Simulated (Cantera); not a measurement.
Cantera run:

```python
import numpy as np
import cantera as ct

gas_names = """
    O2 N2
""".split()
cond_names = """
    Ti(a) TiN(s) TiO(a) TiO2(ru) Ti2O3(b) Ti3O5(b) Ti4O7(s)
""".split()


# ... load() reads the species with a 1 bar reference pressure and builds the phases ...
species = {s.name: s for s in load("nasa_gas.yaml", gas_names) + load("nasa_condensed.yaml", cond_names)}
T = 1150
g = {n: (s.thermo.h(T) - T * s.thermo.s(T)) / (ct.gas_constant * T * np.log(10)) for n, s in species.items()}
valid = cond_names  # the entries whose range holds T


def stable(la, lb):
    # potentials (over RT ln 10) of the two non-metals from log10 p(O2) and log10 p(N2) in bar
    mu = {}
    mu["O"] = (g["O2"] + la) / 2
    mu["N"] = (g["N2"] + lb) / 2
    cost = {}
    for n in valid:
        c = species[n].composition
        cost[n] = (g[n] - sum(c.get(e, 0) * m for e, m in mu.items())) / c["Ti"]
    return min(cost, key=cost.get)


results = []
for lb in [0, -1.2, -2.4, -3.6, -4.8, -6, -7.2, -8.4, -9.6, -10.8, -12]:
    row = [stable(la, lb) for la in [-35, -32.8, -30.6, -28.4, -26.2, -24.1, -21.9, -19.7, -17.5, -15.3, -13.1, -10.9, -8.8, -6.6, -4.4, -2.2, 0]]
    results.append(row)
    print(f"{lb:6.1f}  " + " ".join(f"{valid.index(n):x}" for n in row))
print("key: " + ", ".join(f"{i:x} {n}" for i, n in enumerate(valid)))
```

Output:

```
   0.0  1 1 1 1 1 1 3 3 3 3 3 3 3 3 3 3 3
  -1.2  1 1 1 1 1 1 3 3 3 3 3 3 3 3 3 3 3
  -2.4  1 1 1 1 1 6 3 3 3 3 3 3 3 3 3 3 3
  -3.6  1 1 1 1 1 6 3 3 3 3 3 3 3 3 3 3 3
  -4.8  1 1 1 1 1 6 3 3 3 3 3 3 3 3 3 3 3
  -6.0  1 1 1 1 4 6 3 3 3 3 3 3 3 3 3 3 3
  -7.2  1 1 1 1 4 6 3 3 3 3 3 3 3 3 3 3 3
  -8.4  1 1 1 1 4 6 3 3 3 3 3 3 3 3 3 3 3
  -9.6  1 1 1 4 4 6 3 3 3 3 3 3 3 3 3 3 3
 -10.8  1 1 1 4 4 6 3 3 3 3 3 3 3 3 3 3 3
 -12.0  1 1 1 4 4 6 3 3 3 3 3 3 3 3 3 3 3
key: 0 Ti(a), 1 TiN(s), 2 TiO(a), 3 TiO2(ru), 4 Ti2O3(b), 5 Ti3O5(b), 6 Ti4O7(s)
```

Cantera with NASA thermochemical tables; ideal gases at 1 bar, condensed phases pure. TiN, TiO: taken at fixed stoichiometry. Not in the tables: Magnéli phases beyond Ti4O7, Ti2N.
